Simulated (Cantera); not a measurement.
Input (Python, Cantera) and output of one run.

```python
import numpy as np
import cantera as ct

gas_names = """
    O2
""".split()
cond_names = """
    NbO2(I) NbO2(II) NbO2(III) NbO2(L) NbO(s) NbO(L)
""".split()


def load(file, names, dense=False):
    # The tables refer to 1 bar. Condensed volumes are neglected.
    table = {s.name: s for s in ct.Species.list_from_file(file)}
    out = []
    for n in names:
        d = dict(table[n].input_data)
        d["thermo"] = dict(d["thermo"], **{"reference-pressure": 1e5})
        if dense:
            d["equation-of-state"] = {"model": "constant-volume", "density": "1e6 g/cm^3"}
        out.append(ct.Species.from_dict(d))
    return out


species = {s.name: s for s in load("nasa_gas.yaml", gas_names) + load("nasa_condensed.yaml", cond_names)}
# Each term lists the table entries of one substance; the one whose range holds T is used.
reactions = {
    '2 NbO2 = 2 NbO + O2(g)':
        [(-2, ['NbO2(I)', 'NbO2(II)', 'NbO2(III)', 'NbO2(L)']), (2, ['NbO(s)', 'NbO(L)']), (1, ['O2'])],
}


def pick(names, T):
    return next(species[n] for n in names if species[n].thermo.min_temp <= T <= species[n].thermo.max_temp)


results = []
for label, terms in reactions.items():
    print(label)
    print("     T/K   dH/kJ  dS/(J/K)   dG/kJ   log10 K")
    for T in [1300, 1400, 1500, 1600, 1700, 1800, 1900, 2000]:
        used = [(nu, pick(names, T)) for nu, names in terms]
        dH = sum(nu * s.thermo.h(T) for nu, s in used) / 1e6
        dS = sum(nu * s.thermo.s(T) for nu, s in used) / 1e3
        dG = dH - T * dS / 1e3
        logK = -dG * 1e6 / (ct.gas_constant * T * np.log(10))
        results.append((label, T, dH, dS, dG, logK, [s.name for _, s in used]))
        print(f"{T:8g} {dH:8.1f} {dS:8.1f} {dG:8.1f} {logK:8.2f}")
```

Output:

```
2 NbO2 = 2 NbO + O2(g)
     T/K   dH/kJ  dS/(J/K)   dG/kJ   log10 K
    1300    719.1    152.1    521.4   -20.95
    1400    717.0    150.5    506.3   -18.89
    1500    715.2    149.3    491.3   -17.11
    1600    713.5    148.2    476.4   -15.55
    1700    712.1    147.3    461.6   -14.18
    1800    710.9    146.6    446.9   -12.97
    1900    709.9    146.1    432.3   -11.88
    2000    709.1    145.7    417.7   -10.91
```

Source: NASA polynomial tables (part measured, part estimated), evaluated in Cantera. NbO: taken at fixed stoichiometry. Condensed species are held in their standard states even where they would react or evaporate.
